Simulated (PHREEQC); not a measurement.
PHREEQC input (ion-association model, wateq4f.dat):

```
SOLUTION 1
  temp 20
  units mol/kgw
  pH 7 charge
  Cl 0.115
  N(-3) 0.005
  C(4) 0.00091
  Na 0.00182
  Li 0.11
END
```

Output (species under 1e-12 mol/kgw left out):

```
Initial solution 1.

-----------------------------Solution composition------------------------------

	Elements           Molality       Moles

	C(4)              9.100e-04   9.100e-04
	Cl                1.150e-01   1.150e-01
	Li                1.100e-01   1.100e-01
	N(-3)             5.000e-03   5.000e-03
	Na                1.820e-03   1.820e-03

----------------------------Description of solution----------------------------

                                       pH  =   8.826      Charge balance
                                       pe  =   4.000
                        Activity of water  =   0.996
                 Ionic strength (mol/kgw)  =   1.160e-01
                       Mass of water (kg)  =   1.000e+00
                 Total alkalinity (eq/kg)  =   1.820e-03
                       Total CO2 (mol/kg)  =   9.100e-04
                       Temperature (°C)  =  20.00
                  Electrical balance (eq)  =  -1.015e-13
 Percent error, 100*(Cat-|An|)/(Cat+|An|)  =  -0.00
                               Iterations  =   5
                                  Total H  = 1.110324e+02
                                  Total O  = 5.550895e+01

----------------------------Distribution of species----------------------------

                                               Log       Log       Log    mole V
   Species          Molality    Activity  Molality  Activity     Gamma  cm³/mol

   OH-             6.022e-06   4.527e-06    -5.220    -5.344    -0.124     (0)
   H+              1.821e-09   1.494e-09    -8.740    -8.826    -0.086      0.00
   H2O             5.551e+01   9.960e-01     1.744    -0.002     0.000     18.05
C(4)          9.100e-04
   HCO3-           8.559e-04   6.683e-04    -3.068    -3.175    -0.107     (0)
   CO3-2           5.071e-05   1.884e-05    -4.295    -4.725    -0.430     (0)
   CO2             2.351e-06   2.414e-06    -5.629    -5.617     0.012     (0)
   NaHCO3          5.162e-07   5.301e-07    -6.287    -6.276     0.012     (0)
   NaCO3-          4.905e-07   3.830e-07    -6.309    -6.417    -0.107     (0)
Cl            1.150e-01
   Cl-             1.150e-01   8.681e-02    -0.939    -1.061    -0.122     (0)
Li            1.100e-01
   Li+             1.100e-01   8.674e-02    -0.959    -1.062    -0.103     (0)
N(-3)         5.000e-03
   NH4+            4.145e-03   3.211e-03    -2.382    -2.493    -0.111     (0)
   NH3             8.551e-04   8.551e-04    -3.068    -3.068     0.000     (0)
Na            1.820e-03
   Na+             1.819e-03   1.411e-03    -2.740    -2.851    -0.110     (0)
   NaHCO3          5.162e-07   5.301e-07    -6.287    -6.276     0.012     (0)
   NaCO3-          4.905e-07   3.830e-07    -6.309    -6.417    -0.107     (0)

------------------------------Saturation indices-------------------------------

  Phase               SI** log IAP   log K(293 K,   1 atm)

  CO2(g)           -4.21     -5.62   -1.41  CO2
  H2(g)           -25.65    -28.78   -3.13  H2
  H2O(g)           -1.64     -0.00    1.64  H2O
  Halite           -5.48     -3.91    1.57  NaCl
  Nahcolite        -5.43     -6.03   -0.59  NaHCO3
  Natron           -8.94    -10.44   -1.51  Na2CO3:10H2O
  NH3(g)           -4.94     -3.07    1.87  NH3
  O2(g)           -33.61    -36.47   -2.85  O2
  Thermonatrite   -10.59    -10.43    0.16  Na2CO3:H2O
  Trona           -15.89    -16.46   -0.57  NaHCO3:Na2CO3:2H2O

**For a gas, SI = log10(fugacity). Fugacity = pressure * phi / 1 atm.
  For ideal gases, phi = 1.
```

Precipitation was switched off in this run. Rows of some solids may be left out of the saturation table. The pe isn't typed and stays at its default of 4, so the indices of metals, sulfur and redox gases mean little.
